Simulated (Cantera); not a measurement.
Charge: 1 mol CHF3, 0.45 mol Si, held at 1902 °C and 0.0450 bar.

These are equilibrium values from Cantera (NASA tables, ideal gas, pure condensed phases), not measurements of a reactor. Candidate condensed phases: C, C6H6, C7H8, C8H18, Si, SiC; 113 gas species. The tables' values for SiF3 are old estimates; treat these amounts as uncertain. Gases not in the tables: C2F6 and larger saturated fluorocarbons. Rates play no part.

Base state: HF 0.649, SiF4 0.292, CF2 0.0243, F 0.0188, CF4 0.0150, CF3 0.000800, SiF3 0.000202, CF 0.000192 (mole fractions); condensed: C(graphite).

Problem. What changes in the equilibrium state with this change: pressure from 0.0450 bar to 0.00520 bar?

Solution. 
```json
[
 {"species": "HF", "before": "0.649", "after": "0.627"},
 {"species": "SiF4", "before": "0.292", "after": "0.282"},
 {"species": "F", "before": "0.0188", "after": "0.0592"},
 {"species": "CF4", "before": "0.0150", "after": "0.00230"},
 {"species": "CF2", "before": "0.0243", "after": "0.0280"},
 {"species": "CF", "before": "0.000192", "after": "0.000606"},
 {"species": "H", "before": "1.45e-5", "after": "3.84e-5"},
 {"species": "SiF3", "before": "0.000202", "after": "0.000534"},
 {"species": "CF3", "before": "0.000800", "after": "0.000336"},
 {"species": "C(graphite), mol", "before": "0.938", "after": "0.950"}
]
```
